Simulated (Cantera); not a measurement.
An adiabatic, constant-volume homogeneous reactor starts with C2H4 : O2 : N2 = 1 : 1.58 : 5.94 (molar parts), at 1450 K and 1.80 bar. Integrator tolerance rtol = 1e-08.

Cantera simulation using GRI-Mech 3.0 (53 species, 325 reactions); the numbers are that mechanism's predictions, not measurements. GRI-Mech 3.0 was tuned for natural gas; its chemistry of ethylene as a main component is partial and can be far from experiment. Above 3000 K some thermodynamic fits are extrapolated.

What does this change do: constant pressure in place of constant volume?


```json
[
 {"quantity": "time of steepest temperature rise", "before": "21.9 µs", "after": "24.1 µs"},
 {"quantity": "temperature at 1.00 s", "before": "3059 K", "after": "2779 K"},
 {"quantity": "equilibrium temperature", "before": "3059 K", "after": "2779 K"},
 {"quantity": "x(C2H4) at 1.00 s", "before": "<1e-12 (gas-phase equilibrium <1e-12)", "after": "<1e-12 (gas-phase equilibrium <1e-12)"},
 {"quantity": "x(O2) at 1.00 s", "before": "0.000471 (gas-phase equilibrium 0.000471)", "after": "0.000170 (gas-phase equilibrium 0.000170)"},
 {"quantity": "x(HCO) at 1.00 s", "before": "1.61e-6 (gas-phase equilibrium 1.61e-6)", "after": "5.61e-7 (gas-phase equilibrium 5.61e-7)"},
 {"quantity": "x(NO) at 1.00 s", "before": "0.00209 (gas-phase equilibrium 0.00209)", "after": "0.000882 (gas-phase equilibrium 0.000882)"},
 {"quantity": "x(C2H2) at 1.00 s", "before": "<1e-12 (gas-phase equilibrium <1e-12)", "after": "<1e-12 (gas-phase equilibrium <1e-12)"},
 {"quantity": "x(H2O) at 1.00 s", "before": "0.0818 (gas-phase equilibrium 0.0818)", "after": "0.0871 (gas-phase equilibrium 0.0871)"},
 {"quantity": "x(O) at 1.00 s", "before": "0.00142 (gas-phase equilibrium 0.00142)", "after": "0.000488 (gas-phase equilibrium 0.000488)"}
]
```

What does this change do: initial temperature 1450 to 1650 K?


```csv
quantity,before,after
time of steepest temperature rise,21.9 µs,9.47 µs
temperature at 1.00 s,3059 K,3138 K
equilibrium temperature,3059 K,3138 K
x(C2H4) at 1.00 s,<1e-12 (gas-phase equilibrium <1e-12),<1e-12 (gas-phase equilibrium <1e-12)
x(O2) at 1.00 s,0.000471 (gas-phase equilibrium 0.000471),0.000788 (gas-phase equilibrium 0.000788)
x(HCO) at 1.00 s,1.61e-6 (gas-phase equilibrium 1.61e-6),1.76e-6 (gas-phase equilibrium 1.76e-6)
x(NO) at 1.00 s,0.00209 (gas-phase equilibrium 0.00209),0.00295 (gas-phase equilibrium 0.00295)
x(C2H2) at 1.00 s,<1e-12 (gas-phase equilibrium <1e-12),<1e-12 (gas-phase equilibrium <1e-12)
x(H2O) at 1.00 s,0.0818 (gas-phase equilibrium 0.0818),0.0770 (gas-phase equilibrium 0.0770)
x(O) at 1.00 s,0.00142 (gas-phase equilibrium 0.00142),0.00248 (gas-phase equilibrium 0.00248)
```
